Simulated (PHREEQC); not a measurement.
Part of a PHREEQC output (ion-association model, wateq4f.dat) (species under 1e-09 mol/kgw left out):

```
Initial solution 1.

-----------------------------Solution composition------------------------------

	Elements           Molality       Moles

	C(4)              2.048e-01   2.048e-01  Equilibrium with CO2(g)
	Cl                1.020e-04   1.020e-04
	Fe(2)             5.100e-05   5.100e-05
	N(-3)             1.600e-01   1.600e-01
	Na                3.300e-02   3.300e-02
	S(-2)             1.600e-01   1.600e-01

----------------------------Description of solution----------------------------

                                       pH  =   6.742      Charge balance
                                       pe  =   4.000
                        Activity of water  =   0.991
                 Ionic strength (mol/kgw)  =   1.916e-01
                       Mass of water (kg)  =   1.000e+00
                 Total alkalinity (eq/kg)  =   1.930e-01
                       Total CO2 (mol/kg)  =   2.048e-01
                       Temperature (°C)  =   5.00
                  Electrical balance (eq)  =  -1.743e-16
 Percent error, 100*(Cat-|An|)/(Cat+|An|)  =  -0.00
                               Iterations  =  15
                                  Total H  = 1.120661e+02
                                  Total O  = 5.605916e+01

----------------------------Distribution of species----------------------------

                                               Log       Log       Log    mole V
   Species          Molality    Activity  Molality  Activity     Gamma  cm³/mol

   H+              2.252e-07   1.811e-07    -6.647    -6.742    -0.095      0.00
   OH-             1.413e-08   1.014e-08    -7.850    -7.994    -0.144     (0)
   H2O             5.551e+01   9.905e-01     1.744    -0.004     0.000     18.02
C(4)          2.048e-01
   HCO3-           1.419e-01   1.071e-01    -0.848    -0.970    -0.122     (0)
   CO2             6.149e-02   6.426e-02    -1.211    -1.192     0.019     (0)
   NaHCO3          1.371e-03   1.433e-03    -2.863    -2.844     0.019     (0)
   CO3-2           5.089e-05   1.650e-05    -4.293    -4.783    -0.489     (0)
   NaCO3-          3.287e-06   2.480e-06    -5.483    -5.606    -0.122     (0)
Cl            1.020e-04
   Cl-             1.020e-04   7.364e-05    -3.991    -4.133    -0.141     (0)
Fe(2)         5.100e-05
   Fe(HS)3-        4.296e-05   3.243e-05    -4.367    -4.489    -0.122     (0)
   Fe(HS)2         8.044e-06   8.407e-06    -5.095    -5.075     0.019     (0)
N(-3)         1.600e-01
   NH4+            1.599e-01   1.207e-01    -0.796    -0.918    -0.122     (0)
   NH3             8.326e-05   8.326e-05    -4.080    -4.080     0.000     (0)
Na            3.300e-02
   Na+             3.163e-02   2.380e-02    -1.500    -1.623    -0.123     (0)
   NaHCO3          1.371e-03   1.433e-03    -2.863    -2.844     0.019     (0)
   NaCO3-          3.287e-06   2.480e-06    -5.483    -5.606    -0.122     (0)
S(-2)         1.600e-01
   H2S             1.105e-01   1.154e-01    -0.957    -0.938     0.019     (0)
   HS-             4.939e-02   3.542e-02    -1.306    -1.451    -0.144     (0)
   Fe(HS)3-        4.296e-05   3.243e-05    -4.367    -4.489    -0.122     (0)
   Fe(HS)2         8.044e-06   8.407e-06    -5.095    -5.075     0.019     (0)
   S-2             1.743e-08   5.442e-09    -7.759    -8.264    -0.505     (0)

------------------------------Saturation indices-------------------------------

  Phase               SI** log IAP   log K(278 K,   1 atm)

  CO2(g)            0.00     -1.19   -1.19  CO2
  FeS(ppt)         -1.92     -5.83   -3.92  FeS
  H2(g)           -21.48    -24.54   -3.06  H2
  H2O(g)           -2.07     -0.00    2.06  H2O
  H2S(g)           -0.18     -0.94   -0.76  H2S
  Halite           -7.29     -5.76    1.53  NaCl
  Mackinawite      -1.18     -5.83   -4.65  FeS
  Nahcolite        -1.85     -2.59   -0.74  NaHCO3
  Natron           -5.93     -8.07   -2.14  Na2CO3:10H2O
  NH3(g)           -6.28     -4.08    2.20  NH3
  O2(g)           -47.51    -50.22   -2.71  O2
  Pyrite           26.53      7.46  -19.07  FeS2
  Siderite         -5.15    -15.91  -10.76  FeCO3
  Siderite(d)(3)   -5.46    -15.91  -10.45  FeCO3
  Sulfur           15.18     -0.26  -15.44  S
  Thermonatrite    -8.31     -8.03    0.27  Na2CO3:H2O
  Trona           -10.79    -10.63    0.15  NaHCO3:Na2CO3:2H2O

**For a gas, SI = log10(fugacity). Fugacity = pressure * phi / 1 atm.
  For ideal gases, phi = 1.
```

Task: What share of the C does its main species hold, and what mean charge does dissolved C carry?

Result: HCO3- holds 69 % of the C; over all its species the charge per C is -0.69.

No solid was allowed to form. Carbamate, which ammonia and carbonate form, is missing from the database. Away from 25 °C the constants follow the database's enthalpies or fits; those with neither stay at their 25 °C values. The polysulfide entries of wateq4f.dat were taken out for this run. Rows of some solids may be left out of the saturation table. The pe isn't typed and stays at its default of 4, so the indices of metals, sulfur and redox gases mean little. Solids whose constants lack an enthalpy keep their 25 °C log K in the table.
